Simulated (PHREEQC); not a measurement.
Predominance of Cu at 25 °C: total Cu 9e-05 mol/kgw, S(6) 0.02, in an inert sodium salt; pH is set by adding NaOH or an inert acid, and the ionic strength runs from 0.16 to 0.32 mol/kgw over the map. No CO2 enters from the air. The second axis is pe, inside the stability field of water, with full redox equilibrium. Solids allowed: Tenorite, Brochantite, Antlerite, Covellite, Chalcanthite, CuMetal, Cuprite, Chalcocite. Others were left out.  Each point names the form that holds most of the Cu.

Computed with PHREEQC (ion-association model, wateq4f.dat).

Which form predominates at each of these points? (1) pH 9, pe 0 (Eh 0.00 V); (2) pH 8, pe 8 (Eh 0.47 V); (3) pH 1, pe 3 (Eh 0.18 V); (4) pH 12, pe -3 (Eh -0.18 V); (5) pH 1, pe 10 (Eh 0.59 V); (6) pH 11, pe 4 (Eh 0.24 V); (7) pH 10, pe -8 (Eh -0.47 V).

(1) Cuprite (solid); (2) Tenorite (solid); (3) Covellite (solid); (4) Cuprite (solid); (5) Cu+2; (6) Tenorite (solid); (7) Chalcocite (solid).

Phases and species missing from the database can't appear, and slow reactions may keep a real system off this map.
